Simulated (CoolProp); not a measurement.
The fluid at 293.15 K and 0.992 MPa (liquid) is heated at constant pressure to 471.8 K. The same conditions are run with several fluids, on thermodynamics alone (safety and materials aside).

Values from CoolProp's reference Helmholtz-energy equation of state of each fluid (R1224YDZ: Akasaka 2023; acetone: Lemmon 2006; sulfur dioxide: Gao 2016; m-xylene: Zhou 2012).

```
fluid           heat (kJ/kg)  final phase  final density (kg/m³)
--------------  ------------  -----------  ---------------------
R1224YDZ                 322          gas                   40.7
acetone                  788          gas                   16.6
sulfur dioxide           483          gas                   16.7
m-xylene                 359       liquid                    693
```
